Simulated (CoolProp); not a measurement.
A single-stage vapour-compression cycle with the fluid: evaporating at 325.15 K (dew point), condensing at 368.15 K (bubble point), superheat 5 K, subcooling 0 K, compressor efficiency 0.75, no pressure losses. The same conditions are run with several fluids, on thermodynamics alone (safety and materials aside).

The numbers come from the reference Helmholtz-energy equation of state of each fluid (n-perfluorobutane: Gao 2022; R142b: Lemmon 2006; isopentane: Lemmon 2006; c-C4F8 (RC318): Platzer 1990; R113: Marx 1992; benzene: Thol 2012) in CoolProp. The equations of Platzer and Polt are older, rougher fits.

```csv
fluid,cooling COP,pressure ratio,discharge temperature (K),refrigerating effect (kJ/kg),volumetric capacity (kJ/m³)
n-perfluorobutane,2.39,2.73,368.1,26.1,1590
R142b,4.18,2.62,378.3,123,3780
isopentane,4.41,2.97,368.1,?,1370
c-C4F8 (RC318),2.94,2.71,368.1,39.8,2380
R113,4.64,3.31,368.2,105,873
benzene,5.02,4.02,?,339,?
```

**Question.** Fill in the missing entries.

**Answer.** 
- isopentane, refrigerating effect (kJ/kg): 223
- benzene, discharge temperature (K): 385.4
- benzene, volumetric capacity (kJ/m³): 383

The compression ends wet for: n-perfluorobutane; isopentane; c-C4F8 (RC318); R113.
